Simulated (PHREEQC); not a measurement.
Part of a PHREEQC output (ion-association model, wateq4f.dat) (species under 1e-09 mol/kgw left out):

```
Initial solution 1.

-----------------------------Solution composition------------------------------

	Elements           Molality       Moles

	Ca                1.810e-03   1.810e-03
	Cl                2.782e-03   2.782e-03  Charge balance
	K                 9.770e-04   9.770e-04
	Mg                2.350e-04   2.350e-04
	Na                2.600e-03   2.600e-03
	O(0)              5.110e-06   5.110e-06
	S(6)              2.490e-03   2.490e-03

----------------------------Description of solution----------------------------

                                       pH  =   4.120
                                       pe  =  10.600
                        Activity of water  =   1.000
                 Ionic strength (mol/kgw)  =   1.093e-02
                       Mass of water (kg)  =   1.000e+00
                 Total alkalinity (eq/kg)  =  -9.492e-05
                       Temperature (°C)  =  25.00
                  Electrical balance (eq)  =  -1.735e-18
 Percent error, 100*(Cat-|An|)/(Cat+|An|)  =  -0.00
                               Iterations  =   9
                                  Total H  = 1.110125e+02
                                  Total O  = 5.551618e+01

---------------------------------Redox couples---------------------------------

	Redox couple             pe  Eh (volts)

	O(-2)/O(0)          16.0022      0.9466

----------------------------Distribution of species----------------------------

                                               Log       Log       Log    mole V
   Species          Molality    Activity  Molality  Activity     Gamma  cm³/mol

   H+              8.332e-05   7.586e-05    -4.079    -4.120    -0.041      0.00
   H2O             5.551e+01   9.998e-01     1.744    -0.000     0.000     18.07
Ca            1.810e-03
   Ca+2            1.529e-03   1.010e-03    -2.816    -2.996    -0.180     (0)
   CaSO4           2.809e-04   2.816e-04    -3.551    -3.550     0.001     (0)
   CaHSO4+         1.393e-07   1.252e-07    -6.856    -6.903    -0.047     (0)
Cl            2.782e-03
   Cl-             2.782e-03   2.494e-03    -2.556    -2.603    -0.047     (0)
K             9.770e-04
   K+              9.675e-04   8.674e-04    -3.014    -3.062    -0.047     (0)
   KSO4-           9.451e-06   8.521e-06    -5.025    -5.069    -0.045     (0)
Mg            2.350e-04
   Mg+2            1.930e-04   1.284e-04    -3.714    -3.892    -0.177     (0)
   MgSO4           4.196e-05   4.207e-05    -4.377    -4.376     0.001     (0)
Na            2.600e-03
   Na+             2.582e-03   2.322e-03    -2.588    -2.634    -0.046     (0)
   NaSO4-          1.805e-05   1.627e-05    -4.744    -4.789    -0.045     (0)
O(0)          5.110e-06
   O2              2.555e-06   2.561e-06    -5.593    -5.592     0.001     (0)
S(6)          2.490e-03
   SO4-2           2.128e-03   1.398e-03    -2.672    -2.854    -0.182     (0)
   CaSO4           2.809e-04   2.816e-04    -3.551    -3.550     0.001     (0)
   MgSO4           4.196e-05   4.207e-05    -4.377    -4.376     0.001     (0)
   NaSO4-          1.805e-05   1.627e-05    -4.744    -4.789    -0.045     (0)
   HSO4-           1.147e-05   1.031e-05    -4.941    -4.987    -0.046     (0)
   KSO4-           9.451e-06   8.521e-06    -5.025    -5.069    -0.045     (0)
   CaHSO4+         1.393e-07   1.252e-07    -6.856    -6.903    -0.047     (0)

------------------------------Saturation indices-------------------------------

  Phase               SI** log IAP   log K(298 K,   1 atm)

  Brucite         -12.49      4.35   16.84  Mg(OH)2
  Epsomite         -4.61     -6.75   -2.14  MgSO4:7H2O
  Gypsum           -1.27     -5.85   -4.58  CaSO4:2H2O
  H2(g)           -29.44    -32.59   -3.15  H2
  H2O(g)           -1.51     -0.00    1.51  H2O
  Halite           -6.82     -5.24    1.58  NaCl
  Mirabilite       -7.01     -8.12   -1.11  Na2SO4:10H2O
  O2(g)            -2.70     -5.59   -2.89  O2
  Portlandite     -17.56      5.24   22.80  Ca(OH)2
  Thenardite       -7.94     -8.12   -0.18  Na2SO4

**For a gas, SI = log10(fugacity). Fugacity = pressure * phi / 1 atm.
  For ideal gases, phi = 1.
```

**Question.** What share of the S does its main species hold, and what mean charge does dissolved S carry?

**Answer.** SO4-2 holds 85 % of the S; over all its species the charge per S is -1.72.

Precipitation was switched off in this run. Complexes and solids missing from the database can't appear. Rows of some solids may be left out of the saturation table.
